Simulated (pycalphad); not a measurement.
## Solubility of B in HCP_A3 Hf

All values are pycalphad results on the COST 507 light-alloy database (1999) (1 atm), not direct measurements. The data set is of 1999 and partly superseded. Kinetics are ignored, which matters at the lower temperatures.

Each column gives the B content (wt.%) of the matrix in two-phase equilibrium with that one phase alone, all others suspended, so the columns of phases that are not stable there are metastable solubilities; "dissolved" means that the alloy named is a single phase.

| T (K) | against BM | against B2M | stable phases of Hf-1.057B (wt.%) |
|---|---|---|---|
| 500 | 2.5e-7 | 2.9e-7 | BM + HCP_A3 |
| 690 | 2.6e-5 | 3.0e-5 | BM + HCP_A3 |
| 890 | 0.00041 | 0.00046 | BM + HCP_A3 |
| 1080 | 0.0022 | 0.0024 | BM + HCP_A3 |
| 1280 | 0.0075 | 0.0082 | BM + HCP_A3 |
| 1470 | 0.018 | 0.019 | BM + HCP_A3 |
| 1670 | 0.035 | 0.039 | BM + HCP_A3 |
| 1860 | 0.058 | 0.066 | BM + HCP_A3 |
| 2050 | 0.088 | 0.10 | BM + HCP_A3 |

### Question
Fit ln x(B) against 1/T for the solubility against BM (mole fractions, points under 5 at.%).

### Answer
The slope gives Q ≈ 70 kJ per mole of dissolved B, with a prefactor of about 0.88; the line misses the points by up to 1.2 %.

Database names, with the compositions (at.%) that they take in these runs: BM: Hf 50 B 50; B2M: B 67 Hf 33. HCP_A3 is hcp.
